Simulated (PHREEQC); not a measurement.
0.053 mol of Pyrite (FeS2) reacts with 1 kg of water at 25 °C by the database's rate law, with log area 1.8 (m² per mol), exponents 0.67, 0.5 (O2) and -0.11 (H+). Oxygen is held at 0.21 atm. No CO2 enters from the air. The run lets Fe(OH)3(a) precipitate or redissolve, and no other solid.

The numbers come from PHREEQC with the ion-association model, phreeqc.dat.

```tsv
time (s)	pH	dissolved Fe (mol/kgw)	dissolved S (mol/kgw)	Fe(OH)3(a) (mol)
100	6.20	1.28e-7	3.64e-7	5.43e-8
158	6.02	1.81e-7	5.54e-7	9.57e-8
398	5.66	3.91e-7	1.29e-6	2.53e-7
631	5.48	5.84e-7	1.96e-6	3.94e-7
1000	5.30	8.78e-7	2.97e-6	6.07e-7
2510	4.94	2.02e-6	6.83e-6	[?]
3980	4.76	3.09e-6	1.04e-5	2.10e-6
10000	[?]	7.38e-6	[?]	4.54e-6
15800	4.24	1.16e-5	3.61e-5	6.47e-6
25100	4.07	1.84e-5	5.48e-5	8.98e-6
63100	3.75	4.89e-5	0.000126	[?]
100000	3.60	8.15e-5	0.000192	1.46e-5
```

**Question.** Fill in the missing entries.

**Answer.** 
- 2510, Fe(OH)3(a) (mol): 1.40e-6
- 10000, pH: 4.41
- 10000, dissolved S (mol/kgw): 2.38e-5
- 63100, Fe(OH)3(a) (mol): 1.43e-5
